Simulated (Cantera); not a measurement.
What does this Cantera script print?

```python
import numpy as np
import cantera as ct

gas_names = """
    N
""".split()
cond_names = """
    ZrN(s) ZrN(L) Zr(a) Zr(b) Zr(L)
""".split()


# ... load() reads the species with a 1 bar reference pressure and builds the phases ...
species = {s.name: s for s in load("nasa_gas.yaml", gas_names) + load("nasa_condensed.yaml", cond_names)}
# Each term lists the table entries of one substance; the one whose range holds T is used.
reactions = {
    'ZrN = Zr + N(g)':
        [(-1, ['ZrN(s)', 'ZrN(L)']), (1, ['Zr(a)', 'Zr(b)', 'Zr(L)']), (1, ['N'])],
}


def pick(names, T):
    return next(species[n] for n in names if species[n].thermo.min_temp <= T <= species[n].thermo.max_temp)


results = []
for label, terms in reactions.items():
    print(label)
    print("     T/K   dH/kJ  dS/(J/K)   dG/kJ   log10 K")
    for T in [800, 900, 1000, 1100, 1200, 1300, 1400, 1500, 1600, 1700]:
        used = [(nu, pick(names, T)) for nu, names in terms]
        dH = sum(nu * s.thermo.h(T) for nu, s in used) / 1e6
        dS = sum(nu * s.thermo.s(T) for nu, s in used) / 1e3
        dG = dH - T * dS / 1e3
        logK = -dG * 1e6 / (ct.gas_constant * T * np.log(10))
        results.append((label, T, dH, dS, dG, logK, [s.name for _, s in used]))
        print(f"{T:8g} {dH:8.1f} {dS:8.1f} {dG:8.1f} {logK:8.2f}")
```

Output:

```
ZrN = Zr + N(g)
     T/K   dH/kJ  dS/(J/K)   dG/kJ   log10 K
     800    838.2    154.3    714.8   -46.67
     900    838.1    154.1    699.3   -40.59
    1000    838.0    154.0    683.9   -35.72
    1100    837.9    154.0    668.5   -31.74
    1200    841.6    157.2    652.9   -28.42
    1300    841.1    156.8    637.2   -25.60
    1400    840.5    156.4    621.5   -23.19
    1500    839.9    156.0    605.9   -21.10
    1600    839.3    155.6    590.3   -19.27
    1700    838.7    155.3    574.8   -17.66
```

Source: NASA polynomial tables (part measured, part estimated), evaluated in Cantera. ZrN: taken at fixed stoichiometry. Condensed species are held in their standard states even where they would react or evaporate.
